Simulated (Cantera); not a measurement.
A perfectly stirred reactor is fed with C₂H₆ : O₂ : N₂ = 1 : 6.6 : 24.8 (molar parts), at 750 Torr; it is adiabatic with a 300 K inlet, and is followed from long to short residence time, starting on the burning branch (τ in s: 0.083, 0.035, 0.014, 0.006, 0.0025, 0.001, 0.00044, 0.00018, 7.6e-05, 3.2e-05, 1.3e-05, 5.5e-06).

Detailed kinetics in Cantera: GRI-Mech 3.0 (53 species, 325 reactions).

Task: What does this change do: pressure from 750 Torr to 195 Torr?

Result: 
| quantity | before | after |
|---|---|---|
| blow-out, bracketed by the residence times tried | burning at 1.00 ms, out at 0.440 ms | burning at 2.50 ms, out at 1.00 ms |
| x(C₂H₆) at τ = 83.0 ms | 3.34e-6 | 4.52e-6 |
| x(O₂) at τ = 83.0 ms | 0.0943 | 0.0942 |
| x(C₂H₄) at τ = 83.0 ms | 8.95e-6 | 6.54e-6 |
| x(CO) at τ = 83.0 ms | 0.000458 | 0.00116 |
| x(NO) at τ = 83.0 ms | 4.61e-6 | 3.11e-6 |
| x(C₂H₆) at τ = 0.440 ms | 0.0309 | 0.0309 |
| x(O₂) at τ = 0.440 ms | 0.204 | 0.204 |
| x(C₂H₄) at τ = 0.440 ms | <1e-12 | <1e-12 |
| x(CO) at τ = 0.440 ms | <1e-12 | <1e-12 |
| x(NO) at τ = 0.440 ms | <1e-12 | <1e-12 |

Task: What does this change do: inlet temperature 300 to 600 K?

Result: 
```tsv
quantity	before	after
blow-out, bracketed by the residence times tried	burning at 1.00 ms, out at 0.440 ms	burning at 0.180 ms, out at 76.0 µs
x(C₂H₆) at τ = 83.0 ms	3.34e-6	1.24e-6
x(O₂) at τ = 83.0 ms	0.0943	0.0940
x(C₂H₄) at τ = 83.0 ms	8.95e-6	3.53e-6
x(CO) at τ = 83.0 ms	0.000458	0.000443
x(NO) at τ = 83.0 ms	4.61e-6	2.74e-5
x(C₂H₆) at τ = 0.440 ms	0.0309	5.76e-5
x(O₂) at τ = 0.440 ms	0.204	0.0984
x(C₂H₄) at τ = 0.440 ms	<1e-12	3.36e-5
x(CO) at τ = 0.440 ms	<1e-12	0.0113
x(NO) at τ = 0.440 ms	<1e-12	4.52e-6
```

Task: What does this change do: inlet temperature 300 to 798 K?

Result: 
```tsv
quantity	before	after
blow-out, bracketed by the residence times tried	burning at 1.00 ms, out at 0.440 ms	burning at 76.0 µs, out at 32.0 µs
x(C₂H₆) at τ = 83.0 ms	3.34e-6	6.04e-7
x(O₂) at τ = 83.0 ms	0.0943	0.0937
x(C₂H₄) at τ = 83.0 ms	8.95e-6	1.71e-6
x(CO) at τ = 83.0 ms	0.000458	0.000572
x(NO) at τ = 83.0 ms	4.61e-6	0.000141
x(C₂H₆) at τ = 0.440 ms	0.0309	3.17e-5
x(O₂) at τ = 0.440 ms	0.204	0.0966
x(C₂H₄) at τ = 0.440 ms	<1e-12	2.13e-5
x(CO) at τ = 0.440 ms	<1e-12	0.0102
x(NO) at τ = 0.440 ms	<1e-12	1.15e-5
```
